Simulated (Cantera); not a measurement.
Cantera with NASA thermochemical tables; ideal gases at 1 bar, condensed phases pure. Values are per mole of reaction as written; species without (g) are pure solids or liquids, kept so even where they would boil at 1 bar.

**Question.** Between 350 and 550 K, where is each reaction favourable under standard conditions?
- 2 K + Cl2(g) ⇌ 2 KCl
- Ca + Cl2(g) ⇌ CaCl2
- 0.5 Si + Cl2(g) ⇌ 0.5 SiCl4(g)

**Answer.** 
- 2 K + Cl2(g) ⇌ 2 KCl: ΔG° is -808 kJ at 350 K and -768 kJ at 550 K; it stays negative (K > 1). ΔH° is -876 kJ and ΔS° -196 J/K at 550 K.
- Ca + Cl2(g) ⇌ CaCl2: ΔG° is -740 kJ at 350 K and -708 kJ at 550 K; it stays negative (K > 1). ΔH° is -793 kJ and ΔS° -153 J/K at 550 K.
- 0.5 Si + Cl2(g) ⇌ 0.5 SiCl4(g): ΔG° is -308 kJ at 350 K and -295 kJ at 550 K; it stays negative (K > 1). ΔH° is -331 kJ and ΔS° -66 J/K at 550 K.
